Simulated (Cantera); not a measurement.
**CH3OH + NH3 + H2 (carbon deposition, reforming and gasification)**

Charge: 1 mol CH3OH, 0.55 mol NH3, 0.45 mol H2, at 973 K and 0.100 bar.

Method: chemical equilibrium by Gibbs-energy minimisation in Cantera with the NASA 1993 tables (ideal gas, pure condensed phases). Candidate condensed phases: C, C6H6, C7H8, C8H18, H2O; 136 gas species. Equilibrium is a limit: real reactors are often held back by kinetics, nucleation or transport.

| Item | Value |
|---|---|
| x(H2) | 0.712 |
| x(CO) | 0.206 |
| x(N2) | 0.0616 |
| x(H2O) | 0.00914 |
| x(CH4) | 0.00651 |
| x(CO2) | 0.00428 |
| x(NH3) | 1.04e-5 |
| n(C(graphite)) | 0.0308 mol |
| gas amount | 4.461 mol |
